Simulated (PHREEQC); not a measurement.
Part of a PHREEQC output (ion-association model, phreeqc.dat) (species under 1e-09 mol/kgw left out):

```
Initial solution 1.

-----------------------------Solution composition------------------------------

	Elements           Molality       Moles

	F                 9.500e-03   9.500e-03
	K                 1.400e-03   1.400e-03
	Si                5.600e-06   5.600e-06

----------------------------Description of solution----------------------------

                                       pH  =   2.813      Charge balance
                                       pe  =   4.000
    Specific Conductance (µS/cm,  25°C)  = 799
                        Density (g/cm³)  =   0.99720
                               Volume (L)  =   1.00306
                        Activity of water  =   1.000
                 Ionic strength (mol/kgw)  =   3.031e-03
                       Mass of water (kg)  =   1.000e+00
                 Total alkalinity (eq/kg)  =  -8.100e-03
                       Temperature (°C)  =  25.00
                  Electrical balance (eq)  =   5.523e-19
 Percent error, 100*(Cat-|An|)/(Cat+|An|)  =   0.00
                               Iterations  =  20
                                  Total H  = 1.110205e+02
                                  Total O  = 5.550622e+01

----------------------------Distribution of species----------------------------

                                               Log       Log       Log    mole V
   Species          Molality    Activity  Molality  Activity     Gamma  cm³/mol

   H+              1.626e-03   1.538e-03    -2.789    -2.813    -0.024      0.00
   H2O             5.551e+01   9.998e-01     1.744    -0.000     0.000     18.07
F             9.500e-03
   HF              6.380e-03   6.385e-03    -2.195    -2.195     0.000     12.50
   F-              2.942e-03   2.769e-03    -2.531    -2.558    -0.026     -1.29
   HF2-            7.203e-05   6.783e-05    -4.142    -4.169    -0.026     22.08
   SiF6-2          5.599e-06   4.417e-06    -5.252    -5.355    -0.103     42.66
K             1.400e-03
   K+              1.400e-03   1.318e-03    -2.854    -2.880    -0.026      9.03
Si            5.600e-06
   SiF6-2          5.599e-06   4.417e-06    -5.252    -5.355    -0.103     42.66
   H4SiO4          1.157e-09   1.158e-09    -8.937    -8.936     0.000     52.08

------------------------------Saturation indices-------------------------------

  Phase               SI** log IAP   log K(298 K,   1 atm)

  Chalcedony       -5.38     -8.94   -3.55  SiO2
  H2(g)           -13.68    -16.78   -3.10  H2
  H2O(g)           -1.50     -0.00    1.50  H2O
  O2(g)           -55.94    -58.83   -2.89  O2
  Quartz           -4.96     -8.94   -3.98  SiO2
  SiO2(a)          -6.22     -8.94   -2.71  SiO2

**For a gas, SI = log10(fugacity). Fugacity = pressure * phi / 1 atm.
  For ideal gases, phi = 1.
```

Task: What share of the F does its main species hold, and what mean charge does dissolved F carry?

Result: HF holds 67 % of the F; over all its species the charge per F is -0.32.

No solid was allowed to form. SiF6-2 is the database's only silicon fluoride. Rows of some solids may be left out of the saturation table. The pe isn't typed and stays at its default of 4, so the indices of metals, sulfur and redox gases mean little.
